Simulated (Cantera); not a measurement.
A perfectly stirred reactor is fed with C2H4 : O2 : N2 = 0.03 : 0.038 : 1 (molar parts), equivalence ratio 2.4, at 9.87 atm; it is held at 1298 K, and followed from long to short residence time.

Model: GRI-Mech 3.0 (53 species, 325 reactions), integrated in Cantera. GRI-Mech 3.0 was tuned for natural gas; its chemistry of ethylene as a main component is partial and can be far from experiment. The temperature is held fixed by assumption; the heat of reaction is taken as removed at once.

Question: What does this change do: O2 0.038 to 0.077 parts?

Answer: 
```
quantity                  before     after
----------------------  --------  --------
x(C2H4) at τ = 13.0 s    0.00147  0.000175
x(O2) at τ = 13.0 s     0.000101  0.000177
x(C2H2) at τ = 13.0 s    0.00242  0.000558
x(N2O) at τ = 13.0 s    9.17e-10   5.24e-9
x(HCO) at τ = 13.0 s    2.43e-10  1.95e-10
x(C2H4) at τ = 0.120 s   0.00280  0.000451
x(O2) at τ = 0.120 s    0.000993   0.00147
x(C2H2) at τ = 0.120 s   0.00193  0.000273
x(N2O) at τ = 0.120 s    1.98e-8   7.67e-8
x(HCO) at τ = 0.120 s    8.52e-9   9.97e-9
```

Question: What does this change do: temperature 1298 to 1000 K?

Answer: 
| quantity | before | after |
|---|---|---|
| x(C2H4) at τ = 13.0 s | 0.00147 | 0.00644 |
| x(O2) at τ = 13.0 s | 0.000101 | 0.000132 |
| x(C2H2) at τ = 13.0 s | 0.00242 | 0.000170 |
| x(N2O) at τ = 13.0 s | 9.17e-10 | 1.28e-8 |
| x(HCO) at τ = 13.0 s | 2.43e-10 | 4.00e-10 |
| x(C2H4) at τ = 0.120 s | 0.00280 | 0.00894 |
| x(O2) at τ = 0.120 s | 0.000993 | 0.00123 |
| x(C2H2) at τ = 0.120 s | 0.00193 | 0.000125 |
| x(N2O) at τ = 0.120 s | 1.98e-8 | 8.91e-9 |
| x(HCO) at τ = 0.120 s | 8.52e-9 | 3.01e-8 |
